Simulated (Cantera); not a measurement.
An adiabatic, constant-pressure homogeneous reactor starts with CH₄ : O₂ : N₂ = 1 : 5.71 : 46.3 (molar parts), at 1775 K and 10.0 bar. Integrator tolerance rtol = 1e-08.

Detailed kinetics in Cantera: GRI-Mech 3.0 (53 species, 325 reactions).

Question: What does this change do: pressure from 10.0 bar to 0.530 bar?

Answer: 
```json
[
 {"quantity": "time of steepest temperature rise", "before": "27.6 µs", "after": "0.349 ms"},
 {"quantity": "temperature at 5.00 s", "before": "2162 K", "after": "2151 K"},
 {"quantity": "equilibrium temperature", "before": "2162 K", "after": "2151 K"},
 {"quantity": "x(CH₄) at 5.00 s", "before": "<1e-12 (gas-phase equilibrium <1e-12)", "after": "<1e-12 (gas-phase equilibrium <1e-12)"},
 {"quantity": "x(O₂) at 5.00 s", "before": "0.0662 (gas-phase equilibrium 0.0662)", "after": "0.0660 (gas-phase equilibrium 0.0660)"},
 {"quantity": "x(CH₂O) at 5.00 s", "before": "<1e-12 (gas-phase equilibrium <1e-12)", "after": "<1e-12 (gas-phase equilibrium <1e-12)"},
 {"quantity": "x(NO) at 5.00 s", "before": "0.00685 (gas-phase equilibrium 0.00685)", "after": "0.00665 (gas-phase equilibrium 0.00665)"},
 {"quantity": "x(H₂O₂) at 5.00 s", "before": "9.23e-8 (gas-phase equilibrium 9.23e-8)", "after": "2.01e-8 (gas-phase equilibrium 2.01e-8)"},
 {"quantity": "x(HCN) at 5.00 s", "before": "<1e-12 (gas-phase equilibrium <1e-12)", "after": "<1e-12 (gas-phase equilibrium <1e-12)"}
]
```

Question: What does this change do: initial temperature 1775 to 1750 K?

Answer: 
```
quantity                                                            before                                    after
---------------------------------  ---------------------------------------  ---------------------------------------
time of steepest temperature rise                                  27.6 µs                                  32.8 µs
temperature at 5.00 s                                               2162 K                                   2139 K
equilibrium temperature                                             2162 K                                   2139 K
x(CH₄) at 5.00 s                     <1e-12 (gas-phase equilibrium <1e-12)    <1e-12 (gas-phase equilibrium <1e-12)
x(O₂) at 5.00 s                      0.0662 (gas-phase equilibrium 0.0662)    0.0664 (gas-phase equilibrium 0.0664)
x(CH₂O) at 5.00 s                    <1e-12 (gas-phase equilibrium <1e-12)    <1e-12 (gas-phase equilibrium <1e-12)
x(NO) at 5.00 s                    0.00685 (gas-phase equilibrium 0.00685)  0.00650 (gas-phase equilibrium 0.00650)
x(H₂O₂) at 5.00 s                  9.23e-8 (gas-phase equilibrium 9.23e-8)  8.67e-8 (gas-phase equilibrium 8.67e-8)
x(HCN) at 5.00 s                     <1e-12 (gas-phase equilibrium <1e-12)    <1e-12 (gas-phase equilibrium <1e-12)
```
